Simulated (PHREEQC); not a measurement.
Part of a PHREEQC output (Pitzer model, pitzer.dat) (species under 1e-09 mol/kgw left out):

```
Initial solution 1.

-----------------------------Solution composition------------------------------

	Elements           Molality       Moles

	Na                2.800e-01   2.800e-01
	Si                8.100e-06   8.100e-06

----------------------------Description of solution----------------------------

                                       pH  =  13.298      Charge balance
                                       pe  =   4.000
    Specific Conductance (µS/cm,  25°C)  = 52932
                        Density (g/cm³)  =   1.00938
                               Volume (L)  =   1.00180
                        Activity of water  =   0.991
                 Ionic strength (mol/kgw)  =   2.800e-01
                       Mass of water (kg)  =   1.000e+00
                 Total alkalinity (eq/kg)  =   2.800e-01
                       Temperature (°C)  =  25.00
                  Electrical balance (eq)  =   3.234e-13
 Percent error, 100*(Cat-|An|)/(Cat+|An|)  =   0.00
                               Iterations  =  19
                         Gamma iterations  =   3
                      Osmotic coefficient  =   0.92242
                         Density of water  =   0.99704
                                  Total H  = 1.112924e+02
                                  Total O  = 5.578623e+01

----------------------------Distribution of species----------------------------

                                                    MacInnes  MacInnes
                                MacInnes       Log       Log       Log    mole V
   Species          Molality    Activity  Molality  Activity     Gamma  cm³/mol

   OH-             2.800e-01   1.992e-01    -0.553    -0.701    -0.148     -3.33
   H2O             5.551e+01   9.907e-01     1.744    -0.004     0.000     18.07
Na            2.800e-01
   Na+             2.800e-01   2.003e-01    -0.553    -0.698    -0.146     -0.84
Si            8.100e-06
   H2SiO4-2        6.977e-06   9.561e-07    -5.156    -6.020    -0.863     (0)
   H3SiO4-         1.123e-06   7.076e-07    -5.950    -6.150    -0.200     28.44

------------------------------Saturation indices-------------------------------

  Phase               SI** log IAP   log K(298 K,   1 atm)

  Chalcedony       -6.06     -9.61   -3.55  SiO2
  H2O(g)           -1.51     -0.00    1.50  H2O
  Quartz           -5.63     -9.61   -3.98  SiO2
  SiO2(a)          -6.95     -9.61   -2.66  SiO2

**For a gas, SI = log10(fugacity). Fugacity = pressure * phi / 1 atm.
  For ideal gases, phi = 1.
```

### Question
What share of the Si does its main species hold, and what mean charge does dissolved Si carry?

### Answer
H2SiO4-2 holds 86 % of the Si; over all its species the charge per Si is -1.86.

No solid was allowed to form. Species that the database lacks are ignored. Rows of some solids may be left out of the saturation table. The pe isn't typed and stays at its default of 4, so the indices of metals, sulfur and redox gases mean little.
